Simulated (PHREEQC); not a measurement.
## Ultrapure water in contact with air or piping: an equilibrium model

A made-up water analysis in mg/kgw, 25 °C, pH 6.4, pe 11.8:

| constituent | mg/kgw |
|---|---|
| Na | 0.00325 |
| K | 0.00775 |
| Ca | 0.0152 |
| Mg | 0.00503 |
| Cl | 0.00778 |
| S(6) as SO4 | 0.0212 |
| Alkalinity as HCO3 | 0.0494 |
| Si as SiO2 | 5.53e-05 |
| F | 7.79e-05 |

Valence states are taken as typed.

The numbers come from PHREEQC with the ion-association model, phreeqc.dat.

Task: Give the saturation index SI = log(IAP/K) of Chalcedony (SiO2), Quartz (SiO2), before anything precipitates. Which could form?

Result: Chalcedony -5.48; Quartz -5.06. All of them are undersaturated.

SiF6-2 is the database's only silicon fluoride.
